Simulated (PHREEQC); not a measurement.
Consider water at 8.9 °C with 0.0017 mol/kgw NH3, 1.9e-06 mol/kgw H4SiO4 and 2e-05 mol/kgw CO2. Closed to the air; pH follows from the charge balance.

Computed with PHREEQC (ion-association model, phreeqc.dat).

Task: Give the saturation index SI = log(IAP/K) of Quartz (SiO2), SiO2(a) (SiO2), before anything precipitates. Which could form?

Result: Quartz -2.20; SiO2(a) -3.58. All of them are undersaturated. (pH 10.71.)

Away from 25 °C the constants follow the database's enthalpies or fits; those with neither stay at their 25 °C values.

A positive SI says that a solid can form, not how fast.
